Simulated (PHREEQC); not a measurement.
3.7 g of hydrous ferric oxide (600 m²/g; 0.2 weak and 0.005 strong sites per Fe, Dzombak-Morel constants, diffuse double layer) in 1 kg of water with 0.001 mol/kgw of an inert sodium salt and 0.12 mmol/kgw CdCl2, at 25 °C; the pH is set by adding NaOH or the inert anion's acid. Oxygen is held at 0.21 atm. No CO2 enters from the air. No solid was allowed to form.

The series has 13 steps of pH, from 4 to 10.

All values are PHREEQC results (ion-association model, wateq4f.dat), not measurements.

Q: Near which pH is half of the Cd sorbed, and on which side is more sorbed?

A: Near pH 5.8, with more sorbed at higher pH.
